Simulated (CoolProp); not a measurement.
The fluid at 200.91 K and 14.2 MPa flows at 4.2 m/s in a round tube of 4.6 mm bore and 15 µm roughness, fully developed (64/Re and Nu = 3.66 if laminar; Colebrook and Gnielinski if turbulent). The same conditions are run with several fluids, on thermodynamics alone (safety and materials aside).

Values from CoolProp's reference Helmholtz-energy equation of state of each fluid (CF4 (R14): Platzer 1990; R13: Platzer 1990; R125: Lemmon 2005; isobutane: Bücker 2006; CHF3 (R23): Penoncello 2003). The equations of Platzer and Polt are older, rougher fits.

Rank CF4 (R14), R13, R125, isobutane, CHF3 (R23) by Reynolds number, highest first.

CF4 (R14) (212000), CHF3 (R23) (93400), R13 (92300), R125 (42800), isobutane (20900)

| fluid | Darcy friction factor | pressure drop (Pa/m) | heat-transfer coefficient (W/(m² K)) | mass flow (kg/h) |
|---|---|---|---|---|
| CF4 (R14) | 0.0274 | 72100 | 14300 | 345 |
| R13 | 0.0281 | 82600 | 10700 | 385 |
| R125 | 0.0295 | 92000 | 8400 | 409 |
| isobutane | 0.0317 | 40500 | 5640 | 168 |
| CHF3 (R23) | 0.0281 | 77800 | 15000 | 363 |

Transport values come from each fluid's own correlations; those of CF4 (R14), R13 are estimates that may be off by 10 % or more.
